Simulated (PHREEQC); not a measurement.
## Acid mine or pickling water (model solution)

A made-up water analysis in mmol/kgw, 20 °C, pH 3.96, pe 13:

```tsv
constituent	mmol/kgw
Na	0.385
K	1.88
Ca	1.62
Mg	1.96
Cl	3.42
S(6)	3.09
Ba	0.0124
Li	0.00117
Cu(2)	0.00158
Al	0.00874
Si	0.00256
```

Valence states are taken as typed.

The numbers come from PHREEQC with the ion-association model, phreeqc.dat.

```json
{
  "ionic_strength": "0.0139 mol/kgw",
  "specific_conductance": "934 µS/cm",
  "total_alkalinity": "-0.138 meq/kg",
  "charge_balance_error": "0.1 %"
}
```

```
species  molality  activity   log γ
-------  --------  --------  ------
Cl-       0.00342   0.00303  -0.052
SO4-2     0.00248   0.00156  -0.201
K+        0.00186   0.00165  -0.052
Mg+2      0.00163   0.00104  -0.194
Ca+2      0.00139  0.000879  -0.198
Na+      0.000382  0.000340  -0.050
MgSO4    0.000333  0.000334   0.001
```

No solid was allowed to form. Examples of supersaturated solids here: Barite. Others may be too.
